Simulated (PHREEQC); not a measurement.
A solution holds 0.023 mol/kgw TMAH and 0.09 mol/kgw NaAlO2, at 25 °C. Closed to the air; pH follows from the charge balance.

Model: ion-association model, wateq4f.dat, run in PHREEQC.

Give the saturation index SI = log(IAP/K) of Gibbsite (Al(OH)3), Al(OH)3(a) (Al(OH)3), Boehmite (AlOOH), before anything precipitates. Which could form?

Gibbsite +1.16; Al(OH)3(a) -1.53; Boehmite +0.68. Supersaturated: Gibbsite, Boehmite. (pH 12.24.)

(CH3)4N+ isn't in the database: it is added as a free cation with an ion size of 4 Å.
